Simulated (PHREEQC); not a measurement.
PHREEQC input (ion-association model, wateq4f.dat):

```
SOLUTION 1
  temp 20
  units mmol/kgw
  pH 7 charge
  N(5) 11
  Pb 4.6
  Na 87.8
  S(6) 43
END
```

Output:

```
Initial solution 1.

-----------------------------Solution composition------------------------------

	Elements           Molality       Moles

	N(5)              1.100e-02   1.100e-02
	Na                8.780e-02   8.780e-02
	Pb                4.600e-03   4.600e-03
	S(6)              4.300e-02   4.300e-02

----------------------------Description of solution----------------------------

                                       pH  =   5.676      Charge balance
                                       pe  =   4.000
                        Activity of water  =   0.998
                 Ionic strength (mol/kgw)  =   1.215e-01
                       Mass of water (kg)  =   1.000e+00
                 Total alkalinity (eq/kg)  =   1.765e-17
                       Temperature (°C)  =  20.00
                  Electrical balance (eq)  =  -1.388e-17
 Percent error, 100*(Cat-|An|)/(Cat+|An|)  =  -0.00
                               Iterations  =   8
                                  Total H  = 1.110124e+02
                                  Total O  = 5.571122e+01

----------------------------Distribution of species----------------------------

                                               Log       Log       Log    mole V
   Species          Molality    Activity  Molality  Activity     Gamma  cm³/mol

   H+              2.575e-06   2.108e-06    -5.589    -5.676    -0.087      0.00
   OH-             4.294e-09   3.213e-09    -8.367    -8.493    -0.126     (0)
   H2O             5.551e+01   9.977e-01     1.744    -0.001     0.000     18.05
H(0)          6.435e-23
   H2              3.218e-23   3.309e-23   -22.492   -22.480     0.012     (0)
N(5)          1.100e-02
   NO3-            1.093e-02   8.081e-03    -1.961    -2.093    -0.131     (0)
   PbNO3+          6.596e-05   5.094e-05    -4.181    -4.293    -0.112     (0)
Na            8.780e-02
   Na+             8.297e-02   6.413e-02    -1.081    -1.193    -0.112     (0)
   NaSO4-          4.830e-03   3.758e-03    -2.316    -2.425    -0.109     (0)
O(0)          0.000e+00
   O2              0.000e+00   0.000e+00   -49.075   -49.063     0.012     (0)
Pb            4.600e-03
   PbSO4           2.814e-03   2.894e-03    -2.551    -2.539     0.012     (0)
   Pb+2            1.199e-03   4.261e-04    -2.921    -3.370    -0.449     (0)
   Pb(SO4)2-2      5.158e-04   1.834e-04    -3.288    -3.737    -0.449     (0)
   PbNO3+          6.596e-05   5.094e-05    -4.181    -4.293    -0.112     (0)
   PbOH+           5.093e-06   3.932e-06    -5.293    -5.405    -0.112     (0)
   Pb2OH+3         3.844e-07   3.751e-08    -6.415    -7.426    -1.011     (0)
   Pb(OH)2         7.041e-10   7.241e-10    -9.152    -9.140     0.012     (0)
   Pb3(OH)4+2      6.714e-12   2.387e-12   -11.173   -11.622    -0.449     (0)
   Pb(OH)3-        5.096e-15   3.935e-15   -14.293   -14.405    -0.112     (0)
   Pb(OH)4-2       1.200e-20   4.266e-21   -19.921   -20.370    -0.449     (0)
S(6)          4.300e-02
   SO4-2           3.432e-02   1.208e-02    -1.464    -1.918    -0.454     (0)
   NaSO4-          4.830e-03   3.758e-03    -2.316    -2.425    -0.109     (0)
   PbSO4           2.814e-03   2.894e-03    -2.551    -2.539     0.012     (0)
   Pb(SO4)2-2      5.158e-04   1.834e-04    -3.288    -3.737    -0.449     (0)
   HSO4-           2.908e-06   2.224e-06    -5.536    -5.653    -0.116     (0)

------------------------------Saturation indices-------------------------------

  Phase               SI** log IAP   log K(293 K,   1 atm)

  Anglesite         2.53     -5.29   -7.82  PbSO4
  H2(g)           -19.35    -22.48   -3.13  H2
  H2O(g)           -1.64     -0.00    1.64  H2O
  Larnakite         2.89      2.69   -0.20  PbO:PbSO4
  Litharge         -4.94      7.98   12.92  PbO
  Massicot         -5.14      7.98   13.12  PbO
  Minium          -31.68     43.29   74.97  Pb3O4
  Mirabilite       -2.96     -4.31   -1.35  Na2SO4:10H2O
  O2(g)           -46.21    -49.06   -2.85  O2
  Pb(OH)2          -0.35      7.98    8.32  Pb(OH)2
  Pb2O(OH)2       -10.24     15.96   26.20  PbO:Pb(OH)2
  Pb2O3           -25.73     35.31   61.04  Pb2O3
  Pb3O2SO4          0.01     10.67   10.66  PbSO4:2PbO
  Pb4(OH)6SO4      -2.45     18.65   21.10  Pb4(OH)6SO4
  Pb4O3SO4         -3.88     18.65   22.54  PbSO4:3PbO
  PbMetal         -15.64    -11.37    4.26  Pb
  PbO:0.3H2O       -5.00      7.98   12.98  PbO:0.33H2O
  Plattnerite     -22.85     27.33   50.18  PbO2
  Thenardite       -4.13     -4.30   -0.17  Na2SO4

**For a gas, SI = log10(fugacity). Fugacity = pressure * phi / 1 atm.
  For ideal gases, phi = 1.
```

No solid was allowed to form. The solution is supersaturated, for example in Anglesite, Larnakite, so a real one may precipitate; this is no full list. Complexes and solids missing from the database can't appear. Rows of some solids may be left out of the saturation table. The pe isn't typed and stays at its default of 4, so the indices of metals, sulfur and redox gases mean little.
